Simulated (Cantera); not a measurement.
Reactions in the system N-O-Zr

Source: NASA polynomial tables (part measured, part estimated), evaluated in Cantera. Values are per mole of reaction as written; species without (g) are pure solids or liquids, kept so even where they would boil at 1 bar. ZrN: taken at fixed stoichiometry.

2 N₂O(g) + Zr → 2 N₂(g) + ZrO₂(g)

| T (K) | ΔH° (kJ) | ΔS° (J/K) | ΔG° (kJ) | log10 K | condensed phases |
|---|---|---|---|---|---|
| 300 | -449.4 | 178.1 | -502.8 | 87.55 | Zr(α) |
| 1525 | -471.7 | 155.3 | -708.5 | 24.27 | Zr(β) |
| 1625 | -473.9 | 153.9 | -723.9 | 23.27 | Zr(β) |
| 1725 | -476.2 | 152.5 | -739.2 | 22.38 | Zr(β) |
| 1825 | -478.6 | 151.1 | -754.4 | 21.59 | Zr(β) |
| 1925 | -481.1 | 149.8 | -769.5 | 20.88 | Zr(β) |
| 2025 | -483.8 | 148.4 | -784.4 | 20.23 | Zr(β) |
| 2125 | -486.7 | 147.1 | -799.2 | 19.64 | Zr(β) |
| 2225 | -511.1 | 135.6 | -812.8 | 19.08 | Zr(l) |

NO₂(g) + ZrN → 2 N(g) + ZrO₂

| T (K) | ΔH° (kJ) | ΔS° (J/K) | ΔG° (kJ) | log10 K | condensed phases |
|---|---|---|---|---|---|
| 300 | 179.0 | 78.0 | 155.6 | -27.09 | ZrN(s), ZrO₂(monoclinic) |
| 1525 | 201.3 | 106.9 | 38.4 | -1.31 | ZrN(s), ZrO₂(tetragonal) |
| 1625 | 201.5 | 107.0 | 27.7 | -0.89 | ZrN(s), ZrO₂(tetragonal) |
| 1725 | 201.6 | 107.1 | 17.0 | -0.51 | ZrN(s), ZrO₂(tetragonal) |
| 1825 | 201.6 | 107.1 | 6.3 | -0.18 | ZrN(s), ZrO₂(tetragonal) |
| 1925 | 201.5 | 107.0 | -4.4 | 0.12 | ZrN(s), ZrO₂(tetragonal) |
| 2025 | 201.3 | 106.9 | -15.1 | 0.39 | ZrN(s), ZrO₂(tetragonal) |
| 2125 | 200.9 | 106.7 | -25.8 | 0.63 | ZrN(s), ZrO₂(tetragonal) |
| 2225 | 200.5 | 106.5 | -36.5 | 0.86 | ZrN(s), ZrO₂(tetragonal) |
